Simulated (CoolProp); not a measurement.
CHF3 (R23) at 293.15 K and 3.09 MPa flows at 0.062 m/s in a round tube of 50 mm bore and 0.25 µm roughness, fully developed (64/Re and Nu = 3.66 if laminar; Colebrook and Gnielinski if turbulent). Each further row changes one setting.

The numbers come from the reference Helmholtz-energy equation of state, Penoncello 2003 in CoolProp.

```tsv
case	Reynolds number	Darcy friction factor	pressure drop (Pa/m)	heat-transfer coefficient (W/(m² K))	mass flow (kg/h)
as stated	25000	0.0245	[?]	30.7	[?]
velocity 0.124 m/s	49900	0.0209	[?]	53.8	[?]
diameter 100 mm	49900	0.0209	0.0522	[?]	[?]
```

Task: Complete the blanks.

Result: 
- as stated, pressure drop (Pa/m): 0.122
- as stated, mass flow (kg/h): 56.9
- velocity 0.124 m/s, pressure drop (Pa/m): 0.418
- velocity 0.124 m/s, mass flow (kg/h): 114
- diameter 100 mm, heat-transfer coefficient (W/(m² K)): 26.9
- diameter 100 mm, mass flow (kg/h): 228

Viscosity comes from a separate model (Shan 2000). Thermal conductivity comes from a separate model (Shan 2000).
